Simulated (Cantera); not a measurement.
Source: NASA polynomial tables (part measured, part estimated), evaluated in Cantera. Values are per mole of reaction as written; species without (g) are pure solids or liquids, kept so even where they would boil at 1 bar.

**Question.** Between 1223 and 1823 K, where is each reaction favourable under standard conditions?
- Cr2N + NO2(g) ⇌ 2 NO(g) + 2 Cr
- 2 CrN + O(g) ⇌ Cr2N + NO(g)

**Answer.** 
- Cr2N + NO2(g) ⇌ 2 NO(g) + 2 Cr: ΔG° is 78 kJ at 1223 K and -13 kJ at 1823 K; it changes sign between 1723 and 1823 K. ΔH° is 262 kJ and ΔS° 151 J/K at 1823 K.
- 2 CrN + O(g) ⇌ Cr2N + NO(g): ΔG° is -87 kJ at 1223 K and -102 kJ at 1823 K; it stays negative (K > 1). ΔH° is -52 kJ and ΔS° 27 J/K at 1823 K.
